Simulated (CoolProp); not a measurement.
The fluid at 293.15 K and 7.3 MPa is throttled through a valve to 2.45 MPa with no heat exchange. The same conditions are run with several fluids, on thermodynamics alone (safety and materials aside).

The numbers come from the reference Helmholtz-energy equation of state of each fluid (nitrous oxide: Lemmon 2006; R245ca: Zhou 2016; dodecamethylcyclohexasiloxane (D6): Colonna 2008; diethyl ether: Thol 2014; n-pentane: Thol 2019) in CoolProp.

Rank nitrous oxide, R245ca, dodecamethylcyclohexasiloxane (D6), diethyl ether, n-pentane by temperature change (K), highest first.

dodecamethylcyclohexasiloxane (D6) (+2.2), n-pentane (+1.9), diethyl ether (+1.6), R245ca (+1.3), nitrous oxide (-29.1)

```
fluid                                                    final phase  final density (kg/m³)
----------------------------------  --------------------------------  ---------------------
nitrous oxide                       two-phase, vapour fraction 0.247                    218
R245ca                                                        liquid                   1400
dodecamethylcyclohexasiloxane (D6)                            liquid                    977
diethyl ether                                                 liquid                    715
n-pentane                                                     liquid                    627
```
